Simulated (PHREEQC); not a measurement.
A made-up water analysis in mg/kgw, 25 °C, pH 6.85, pe 10.9: Na 92.8; K 70.8; Ca 42; Mg 9.12; Cl 35.7; S(6) as SO4 94.4; Alkalinity as HCO3 352; Cu(2) 0.512; Ba 0.147.

Valence states are taken as typed.

All values are PHREEQC results (ion-association model, wateq4f.dat), not measurements.

Precipitation was switched off in this run.

### Question
Estimate the charge-balance error.

### Answer
charge-balance error -0.2 %.

### Question
In which forms is C present?

### Answer
HCO3- 77 %, CO2 22 %, CaHCO3+ 0.6 % of the C.

Saturation is exceeded, for instance for Barite, Malachite; the values hold only as long as no solid forms. Species that the database lacks are ignored.
